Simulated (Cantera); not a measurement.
Feed: 1 mol SiC, a varied amount of CO2, 260 mol N2, held at 1048.15 K and 19.0 mbar.

Cantera equilibrium calculation (NASA polynomials, part measured and part estimated; ideal gas, pure solids and liquids). Candidate condensed phases: C, Si, SiC, SiO2, Si2N2O, Si3N4; 34 gas species. N2 is the only nitrogen source here; it is nearly inert below about 1500 K, so the nitride shown seldom forms there in practice. Mutual solubility and eutectic melting of coexisting phases are not modelled. The numbers say what is thermodynamically allowed, not how fast it happens.

log p: log10 of the partial pressure in bar; n: condensed amount in mol.

```tsv
n(CO2) (mol)	log p N2	log p CO	log p CO2	n C(graphite)	n Si2N2O(s)	n Si3N4(s)
0.092	-1.72	-9.56	<-13	1.09	0.184	0.211
0.14	-1.72	-9.56	<-13	1.14	0.280	0.147
0.18	-1.72	-9.56	<-13	1.18	0.360	0.0933
0.23	-1.72	-9.56	<-13	1.23	0.460	0.0267
0.28	-1.72	-5.36	?	1.22	0.500	0
0.32	-1.72	-4.99	?	1.18	0.500	0
0.37	-1.72	-4.76	?	1.13	0.500	0
0.42	-1.72	-4.60	?	1.08	0.500	0
0.46	-1.72	-4.51	?	1.04	0.500	0
0.51	-1.72	-4.42	?	0.990	0.500	0
0.56	-1.72	-4.34	?	0.940	0.500	0
0.6	-1.72	-4.29	?	0.900	0.500	0
```

### Question
Complete the blanks.

### Answer

- 0.28, log p CO2: -11.37
- 0.32, log p CO2: -10.63
- 0.37, log p CO2: -10.17
- 0.42, log p CO2: -9.86
- 0.46, log p CO2: -9.68
- 0.51, log p CO2: -9.50
- 0.56, log p CO2: -9.34
- 0.6, log p CO2: -9.24
